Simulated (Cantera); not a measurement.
Source: NASA polynomial tables (part measured, part estimated), evaluated in Cantera. Values are per mole of reaction as written; species without (g) are pure solids or liquids, kept so even where they would boil at 1 bar. ZrN: taken at fixed stoichiometry.

Task: Between 973 and 1423 K, where is each reaction favourable under standard conditions?
- O₂(g) + 2 ZrO₂(g) + 2 NH₃(g) → 3 H₂O₂(g) + 2 ZrN
- 4 NH₃(g) + 7 ZrO₂(g) → 7 Zr + 2 N₂O(g) + 6 H₂O₂(g)

Result: 
- O₂(g) + 2 ZrO₂(g) + 2 NH₃(g) → 3 H₂O₂(g) + 2 ZrN: ΔG° is -139 kJ at 973 K and 4 kJ at 1423 K; it changes sign between 1373 and 1423 K. ΔH° is -441 kJ and ΔS° -313 J/K at 1423 K.
- 4 NH₃(g) + 7 ZrO₂(g) → 7 Zr + 2 N₂O(g) + 6 H₂O₂(g): ΔG° is 2062 kJ at 973 K and 2274 kJ at 1423 K; it stays positive (K < 1). ΔH° is 1634 kJ and ΔS° -449 J/K at 1423 K.
